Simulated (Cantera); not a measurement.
A perfectly stirred reactor is fed with 6.04 % C2H4, 19.7 % O2, 74.3 % N2, equivalence ratio 0.92, at 4.93 atm; it is adiabatic with a 775 K inlet, and is followed from long to short residence time, starting on the burning branch (τ in s: 0.027, 0.015, 0.0088, 0.005, 0.0029, 0.0016, 0.00093, 0.00053, 0.0003, 0.00017, 9.9e-05, 5.6e-05).

Detailed kinetics in Cantera: GRI-Mech 3.0 (53 species, 325 reactions). GRI-Mech 3.0 was tuned for natural gas; its chemistry of ethylene as a main component is partial and can be far from experiment.

One state of this run: T (K) = 2524; x C2H4 = 1.55e-5; x O2 = 0.0262; x N2O = 9.36e-7; x HCN = 1.31e-6; x HO2 = 6.49e-6; x C2H6 = 1.41e-11; x H2O = 0.108. x: mole fraction; the columns are a selection and need not sum to one.

Q: Which value of τ (s) does it belong to?
A. 5.6e-5
B. 0.0050
C. 0.015
D. 0.00053

A: D, 0.00053
